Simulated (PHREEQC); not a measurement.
HNO3 is added in steps, without added water, to 1 kg of water holding 0.0013 mol PbCl2 and 0.026 mol HF, at 75 °C. Oxygen is held at 0.21 atm. CO2 from the air is kept out. Only these solids could form: PbF2, Matlockite, Litharge, Cotunnite, Laurionite.

Base run: PHREEQC, ion-association model, wateq4f.dat. Each further column changes one thing. The table gives PbNO3+ (mol/kgw).

```csv
HNO3 added (mol),base,PbCl2 from 0.0013 to 0.00117 mol/kgw,PbCl2 from 0.0013 to 0.00195 mol/kgw,HF left out,no solid may form
0,0,0,0,0,0
0.0011,1.07e-5,1.07e-5,9.84e-6,1.25e-5,1.16e-5
0.0022,2.27e-5,[?],2.18e-5,[?],2.27e-5
0.0033,3.33e-5,3.06e-5,3.57e-5,3.49e-5,3.33e-5
0.0044,4.35e-5,3.99e-5,5.14e-5,4.52e-5,4.35e-5
0.0055,5.32e-5,[?],6.88e-5,5.49e-5,5.32e-5
0.0066,6.24e-5,5.72e-5,8.58e-5,[?],6.24e-5
0.0077,7.13e-5,6.53e-5,9.82e-5,7.29e-5,7.13e-5
0.0088,7.97e-5,7.31e-5,0.000110,8.13e-5,7.97e-5
0.0099,8.79e-5,[?],0.000122,8.94e-5,8.79e-5
0.011,9.57e-5,8.76e-5,0.000133,9.72e-5,9.57e-5
```

Task: What belongs in the gaps?

Result: 
- 0.0022, PbCl2 from 0.0013 to 0.00117 mol/kgw: 2.09e-5
- 0.0022, HF left out: 2.41e-5
- 0.0055, PbCl2 from 0.0013 to 0.00117 mol/kgw: 4.88e-5
- 0.0066, HF left out: 6.41e-5
- 0.0099, PbCl2 from 0.0013 to 0.00117 mol/kgw: 8.05e-5

Away from 25 °C the constants follow the database's enthalpies or fits; those with neither stay at their 25 °C values. In at least one series the solution becomes supersaturated in solids that the run did not let form, among them Matlockite. Solids allowed in the column 'HF left out': Litharge, Cotunnite, Laurionite.
